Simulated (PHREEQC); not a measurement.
PHREEQC input (ion-association model, wateq4f.dat):

```
SOLUTION 1
  temp 25
  units mmol/kgw
  pH 7 charge
  S(6) 6.4
  Cu(2) 2
  Na 8.8
END
```

Output:

```
Initial solution 1.

-----------------------------Solution composition------------------------------

	Elements           Molality       Moles

	Cu(2)             2.000e-03   2.000e-03
	Na                8.800e-03   8.800e-03
	S(6)              6.400e-03   6.400e-03

----------------------------Description of solution----------------------------

                                       pH  =   5.296      Charge balance
                                       pe  =   4.000
                        Activity of water  =   1.000
                 Ionic strength (mol/kgw)  =   1.858e-02
                       Mass of water (kg)  =   1.000e+00
                 Total alkalinity (eq/kg)  =   1.525e-11
                       Temperature (°C)  =  25.00
                  Electrical balance (eq)  =   2.046e-11
 Percent error, 100*(Cat-|An|)/(Cat+|An|)  =   0.00
                               Iterations  =   9
                                  Total H  = 1.110124e+02
                                  Total O  = 5.553182e+01

----------------------------Distribution of species----------------------------

                                               Log       Log       Log    mole V
   Species          Molality    Activity  Molality  Activity     Gamma  cm³/mol

   H+              5.673e-06   5.061e-06    -5.246    -5.296    -0.050      0.00
   OH-             2.271e-09   1.977e-09    -8.644    -8.704    -0.060     (0)
   H2O             5.551e+01   9.997e-01     1.744    -0.000     0.000     18.07
Cu(2)         2.000e-03
   Cu+2            1.412e-03   8.523e-04    -2.850    -3.069    -0.219     (0)
   CuSO4           5.814e-04   5.839e-04    -3.236    -3.234     0.002     (0)
   Cu2(OH)2+2      2.122e-06   1.240e-06    -5.673    -5.907    -0.233     (0)
   CuOH+           1.928e-06   1.684e-06    -5.715    -5.774    -0.059     (0)
   Cu(OH)2         6.918e-07   6.948e-07    -6.160    -6.158     0.002     (0)
   Cu(OH)3-        9.459e-15   8.270e-15   -14.024   -14.082    -0.058     (0)
   Cu(OH)4-2       5.578e-22   3.260e-22   -21.254   -21.487    -0.233     (0)
H(0)          3.611e-22
   H2              1.806e-22   1.813e-22   -21.743   -21.742     0.002     (0)
Na            8.800e-03
   Na+             8.655e-03   7.581e-03    -2.063    -2.120    -0.058     (0)
   NaSO4-          1.450e-04   1.275e-04    -3.839    -3.895    -0.056     (0)
O(0)          0.000e+00
   O2              0.000e+00   0.000e+00   -48.899   -48.897     0.002     (0)
S(6)          6.400e-03
   SO4-2           5.672e-03   3.356e-03    -2.246    -2.474    -0.228     (0)
   CuSO4           5.814e-04   5.839e-04    -3.236    -3.234     0.002     (0)
   NaSO4-          1.450e-04   1.275e-04    -3.839    -3.895    -0.056     (0)
   HSO4-           1.886e-06   1.651e-06    -5.724    -5.782    -0.058     (0)

------------------------------Saturation indices-------------------------------

  Phase               SI** log IAP   log K(298 K,   1 atm)

  Antlerite         1.21      9.50    8.29  Cu3(OH)4SO4
  Brochantite       1.68     17.02   15.34  Cu4(OH)6SO4
  Chalcanthite     -2.90     -5.54   -2.64  CuSO4:5H2O
  Cu(OH)2          -1.12      7.52    8.64  Cu(OH)2
  CuOCuSO4         -9.55      1.98   11.53  CuO:CuSO4
  CuSO4            -8.55     -5.54    3.01  CuSO4
  H2(g)           -18.59    -21.74   -3.15  H2
  H2O(g)           -1.51     -0.00    1.51  H2O
  Langite           0.23     17.02   16.79  Cu4(OH)6SO4:H2O
  Mirabilite       -5.60     -6.72   -1.11  Na2SO4:10H2O
  O2(g)           -46.00    -48.90   -2.89  O2
  Tenorite         -0.10      7.52    7.62  CuO
  Thenardite       -6.54     -6.71   -0.18  Na2SO4

**For a gas, SI = log10(fugacity). Fugacity = pressure * phi / 1 atm.
  For ideal gases, phi = 1.
```

No solid was allowed to form. Examples of supersaturated solids here: Brochantite, Antlerite. Others may be too. Rows of some solids may be left out of the saturation table. The pe isn't typed and stays at its default of 4, so the indices of metals, sulfur and redox gases mean little.
